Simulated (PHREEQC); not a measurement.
0.22 mol of Quartz (SiO2) reacts with 1 kg of water at 40 °C by the database's rate law, with 13 m² per mol, salt factor 1. Oxygen is held at 0.21 atm. CO2 from the air is kept out. Precipitation was switched off in this run.

Equilibrium calculation in PHREEQC: ion-association model, phreeqc.dat.

### Question
Predict SI of Quartz at time (s) = 15100, 60000, 600000, 3790000.

### Answer
```json
[
 {"time (s)": "15100", "SI of Quartz": "-4.53"},
 {"time (s)": "60000", "SI of Quartz": "-3.93"},
 {"time (s)": "600000", "SI of Quartz": "-2.93"},
 {"time (s)": "3790000", "SI of Quartz": "-2.13"}
]
```

Constants without temperature data keep their 25 °C values here.
